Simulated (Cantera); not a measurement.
## Equilibrium for halide evaporation, hydrolysis and transport: SrF2 + N2 + O2

A closed system holds: 1 mol SrF2, 0.25 mol N2, 0.9 mol O2, at 0.940 Pa.

Cantera equilibrium calculation (NASA polynomials, part measured and part estimated; ideal gas, pure solids and liquids). Candidate condensed phases: Sr, SrF2, SrO; 21 gas species. The numbers say what is thermodynamically allowed, not how fast it happens.

```csv
T (K),x O2,x SrF2,x O,x N2,x F,x SrF,n SrF2(s)
1050,0.783,8.71e-8,1.93e-7,0.217,1.74e-10,<1e-12,1.00
1150,0.783,6.52e-6,2.40e-6,0.217,7.79e-10,3.94e-11,1.000
1250,0.782,0.000237,2.00e-5,0.217,2.06e-8,5.50e-9,1.000
1350,0.778,0.00487,0.000121,0.216,3.48e-7,3.45e-7,0.994
1450,0.732,0.0633,0.000560,0.203,6.83e-6,6.81e-6,0.922
1550,0.417,0.465,0.00165,0.116,8.12e-5,8.11e-5,0
1650,0.414,0.463,0.00543,0.115,0.000298,0.000297,0
1750,0.406,0.460,0.0156,0.114,0.000940,0.000935,0
1850,0.388,0.452,0.0392,0.112,0.00261,0.00259,0
1950,0.352,0.435,0.0874,0.109,0.00645,0.00637,0
2050,0.290,0.405,0.171,0.103,0.0144,0.0140,0
2150,0.202,0.357,0.286,0.0944,0.0290,0.0278,0
```
x: gas mole fraction; n: condensed amount in mol.

From 1050 K to 1450 K the condensed part is SrF2(s). From 1550 K to 2150 K nothing is condensed. The main Sr-bearing gas is SrF2 throughout.
